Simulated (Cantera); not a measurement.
A perfectly stirred reactor is fed with C2H6 : O2 : N2 = 0.012 : 0.0042 : 1 (molar parts), at 101000 Pa; it is held at 1000 K, and followed from long to short residence time.

Cantera simulation using GRI-Mech 3.0 (53 species, 325 reactions); the numbers are that mechanism's predictions, not measurements. GRI-Mech 3.0 stops at C3 and has no aromatics, soot or wall deposition, so with more carbon than oxygen in the feed, carbon stays in small species such as C2H2 where larger ones or solid carbon would form.

What does this change do: N2 1 to 0.42 parts?


| quantity | before | after |
|---|---|---|
| x(C2H6) at τ = 0.820 s | 0.00311 | 0.00693 |
| x(O2) at τ = 0.820 s | 0.000619 | 0.000748 |
| x(HCN) at τ = 0.820 s | 1.12e-11 | 5.64e-12 |
| x(CH2CO) at τ = 0.820 s | 0.000151 | 0.000330 |
| x(CO2) at τ = 0.820 s | 0.000160 | 0.000606 |
| x(C2H6) at τ = 80.0 ms | 0.0118 | 0.0275 |
| x(O2) at τ = 80.0 ms | 0.00413 | 0.00961 |
| x(HCN) at τ = 80.0 ms | <1e-12 | <1e-12 |
| x(CH2CO) at τ = 80.0 ms | 1.87e-9 | 4.01e-9 |
| x(CO2) at τ = 80.0 ms | 5.07e-11 | 2.30e-10 |

What does this change do: C2H6 0.012 to 0.017 parts?


```tsv
quantity	before	after
x(C2H6) at τ = 0.820 s	0.00311	0.00493
x(O2) at τ = 0.820 s	0.000619	0.000501
x(HCN) at τ = 0.820 s	1.12e-11	6.80e-12
x(CH2CO) at τ = 0.820 s	0.000151	0.000187
x(CO2) at τ = 0.820 s	0.000160	0.000151
x(C2H6) at τ = 80.0 ms	0.0118	0.0166
x(O2) at τ = 80.0 ms	0.00413	0.00411
x(HCN) at τ = 80.0 ms	<1e-12	<1e-12
x(CH2CO) at τ = 80.0 ms	1.87e-9	3.16e-9
x(CO2) at τ = 80.0 ms	5.07e-11	9.02e-11
```
